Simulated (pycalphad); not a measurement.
Computed with pycalphad from the COST 507 light-alloy database (1999), at 1 atm. The database dates from 1999; later assessments differ in places, in temperatures and in the compounds included.

# Al-2.188Si-0.5238C (wt.%): equilibrium cooling sequence

```csv
T (K),phases above,phases below
1069.9,AL4C3 + liquid,AL4C3 + AL8SIC7 + liquid
1053.5,AL4C3 + AL8SIC7 + liquid,AL8SIC7 + liquid
921.3,AL8SIC7 + liquid,AL8SIC7 + fcc + liquid
877.7,AL8SIC7 + fcc + liquid,AL4SIC4 + fcc + liquid
850.1,AL4SIC4 + fcc + liquid,AL4SIC4 + diamond (Si) + fcc
698 ± 1,AL4SIC4 + diamond (Si) + fcc,AL8SIC7 + diamond (Si) + fcc
```

Changes were sought between steps of 75 K, so a narrower field can be missed. At the top of the range, 1850 K, the alloy is not yet fully liquid: it holds liquid + AL4C3.

Database names, with the compositions (at.%) that they take in these runs: AL4C3: Al 57 C 43; AL8SIC7: Al 50 C 44 Si 6; AL4SIC4: Al 44 C 44 Si 11.
